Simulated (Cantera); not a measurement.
**Reactions in the system N-Nb-O**

Cantera with NASA thermochemical tables; ideal gases at 1 bar, condensed phases pure. Values are per mole of reaction as written; species without (g) are pure solids or liquids, kept so even where they would boil at 1 bar. NbO: taken at fixed stoichiometry.

3 NO2(g) + 2 NbO → 3 NO(g) + Nb2O5

```csv
T (K),ΔH° (kJ),ΔS° (J/K),ΔG° (kJ),log10 K,condensed phases
2200,-739.1,59.9,-870.9,20.68,"NbO(s), Nb2O5(l)"
2275,-906.0,-15.6,-870.4,19.98,"NbO(l), Nb2O5(l)"
2350,-902.2,-14.0,-869.3,19.32,"NbO(l), Nb2O5(l)"
2425,-898.5,-12.4,-868.3,18.70,"NbO(l), Nb2O5(l)"
2500,-894.8,-10.9,-867.4,18.12,"NbO(l), Nb2O5(l)"
2575,-891.1,-9.5,-866.7,17.58,"NbO(l), Nb2O5(l)"
2650,-887.5,-8.1,-866.0,17.07,"NbO(l), Nb2O5(l)"
2725,-883.9,-6.7,-865.5,16.59,"NbO(l), Nb2O5(l)"
```
